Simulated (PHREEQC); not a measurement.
Solution A (0.014 mol KH2PO4, 0.032 mol NaOH and 2.3e-05 mol H4SiO4 per kg of water) is mixed with solution B (0.0024 mol HNO3 per kg of water) at 20 °C; shares are by mass of water, 1 kg in all. Oxygen is held at 0.21 atm. No CO2 enters from the air. No solid was allowed to form.

The series has 11 steps of share of solution B, from 0 to 1.

Computed with PHREEQC (ion-association model, wateq4f.dat).

Task: Between which two steps does the pH jump most, and from what to what?

Result: Between share of solution B = 0.9 and 1: from 7.58 to 2.64.

Species that the database lacks are ignored. H3PO4, which wateq4f.dat lacks, is added to it with the constant of phreeqc.dat.
